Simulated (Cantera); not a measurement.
Feed: 1 mol SiC, 0.013 mol CO₂, 320 mol N₂, equilibrated at 1330 Pa.

These are equilibrium values from Cantera (NASA tables, ideal gas, pure condensed phases), not measurements of a reactor. Candidate condensed phases: C, Si, SiC, SiO₂, Si₂N₂O, Si₃N₄; 34 gas species. N₂ is the only nitrogen source here; it is nearly inert below about 1500 K, so the nitride shown seldom forms there in practice. Mutual solubility and eutectic melting of coexisting phases are not modelled. The numbers say what is thermodynamically allowed, not how fast it happens.

### Question
Which condensed phases are stable at each of these points (T (°C)): 627, 727, 827, 927, 1027, 1127, 1227, 1327, 1427, 1527, 1627, 1727, 1827, 1927?

### Answer
```
T (°C)                    condensed phases  Si condensed (%)
------  ----------------------------------  ----------------
627     C(graphite) + Si₂N₂O(s) + Si₃N₄(s)             100.0
727     C(graphite) + Si₂N₂O(s) + Si₃N₄(s)             100.0
827     C(graphite) + Si₂N₂O(s) + Si₃N₄(s)             100.0
927     C(graphite) + Si₂N₂O(s) + Si₃N₄(s)             100.0
1027    C(graphite) + Si₂N₂O(s) + Si₃N₄(s)             100.0
1127                     SiC(s) + Si₃N₄(s)             100.0
1227                     SiC(s) + Si₃N₄(s)              99.9
1327                     SiC(s) + Si₃N₄(s)              99.6
1427                                SiC(s)              99.2
1527                                SiC(s)              98.9
1627                                SiC(s)              98.6
1727                  C(graphite) + SiC(s)              93.5
1827                  C(graphite) + SiC(s)              70.6
1927                           C(graphite)               0.0
```

From 627 °C to 1027 °C the condensed part is C(graphite) + Si₂N₂O(s) + Si₃N₄(s). From 1127 °C to 1327 °C the condensed part is SiC(s) + Si₃N₄(s). From 1427 °C to 1627 °C the condensed part is SiC(s). From 1727 °C to 1827 °C the condensed part is C(graphite) + SiC(s). At 1927 °C the condensed part is C(graphite).
